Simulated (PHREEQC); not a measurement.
Solution (38 °C): 0.054 mol/kgw KHSO4, 8.3e-06 mol/kgw Sr(OH)2, 0.00011 mol/kgw NaNO3 and 8.4e-05 mol/kgw Sr(NO3)2. Closed to the air; pH follows from the charge balance.

All values are PHREEQC results (ion-association model, phreeqc.dat), not measurements.

```csv
quantity,before,after
pH,1.68,2.20
ionic strength (mol/kgw),0.0983,0.0245
HSO4- (mol/kgw),0.0285,0.00362
SO4-2 (mol/kgw),0.0220,0.00684
KSO4- (mol/kgw),0.00345,0.000339
SI of Celestite (SrSO4),-0.04,-0.85
```

### Question
Name the change that produced these shifts.
(A) KHSO4 from 0.054 to 0.54 mol/kgw
(B) 0.0032 mol/kgw H2SO4 added
(C) diluted 2-fold with water
(D) diluted 5-fold with water
(E) diluted 100-fold with water

### Answer
D, diluted 5-fold with water

No solid was allowed to form. Away from 25 °C the constants follow the database's enthalpies or fits; those with neither stay at their 25 °C values.
